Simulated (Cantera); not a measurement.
Cantera run:

```python
import numpy as np
import cantera as ct

gas_names = """
    NO2
""".split()
cond_names = """
    VO(s) VO(L) V2O5(s) V2O5(L) VN(s)
""".split()


# ... load() reads the species with a 1 bar reference pressure and builds the phases ...
species = {s.name: s for s in load("nasa_gas.yaml", gas_names) + load("nasa_condensed.yaml", cond_names)}
# Each term lists the table entries of one substance; the one whose range holds T is used.
reactions = {
    '3 VO + NO2(g) = V2O5 + VN':
        [(-3, ['VO(s)', 'VO(L)']), (-1, ['NO2']), (1, ['V2O5(s)', 'V2O5(L)']), (1, ['VN(s)'])],
}


def pick(names, T):
    return next(species[n] for n in names if species[n].thermo.min_temp <= T <= species[n].thermo.max_temp)


results = []
for label, terms in reactions.items():
    print(label)
    print("     T/K   dH/kJ  dS/(J/K)   dG/kJ   log10 K")
    for T in [300, 673, 698, 723, 748, 773, 798, 823, 848, 873, 898, 923]:
        used = [(nu, pick(names, T)) for nu, names in terms]
        dH = sum(nu * s.thermo.h(T) for nu, s in used) / 1e6
        dS = sum(nu * s.thermo.s(T) for nu, s in used) / 1e3
        dG = dH - T * dS / 1e3
        logK = -dG * 1e6 / (ct.gas_constant * T * np.log(10))
        results.append((label, T, dH, dS, dG, logK, [s.name for _, s in used]))
        print(f"{T:8g} {dH:8.1f} {dS:8.1f} {dG:8.1f} {logK:8.2f}")
```

Output:

```
3 VO + NO2(g) = V2O5 + VN
     T/K   dH/kJ  dS/(J/K)   dG/kJ   log10 K
     300   -506.6   -189.6   -449.8    78.31
     673   -504.2   -185.0   -379.7    29.47
     698   -504.0   -184.7   -375.1    28.07
     723   -503.8   -184.4   -370.4    26.76
     748   -503.6   -184.1   -365.8    25.55
     773   -503.4   -183.9   -361.2    24.41
     798   -503.2   -183.6   -356.6    23.34
     823   -503.0   -183.4   -352.1    22.34
     848   -502.9   -183.3   -347.5    21.40
     873   -502.8   -183.1   -342.9    20.52
     898   -502.6   -183.0   -338.3    19.68
     923   -502.5   -182.8   -333.7    18.89
```

Cantera with NASA thermochemical tables; ideal gases at 1 bar, condensed phases pure. VN, VO: taken at fixed stoichiometry. Condensed species are held in their standard states even where they would react or evaporate.
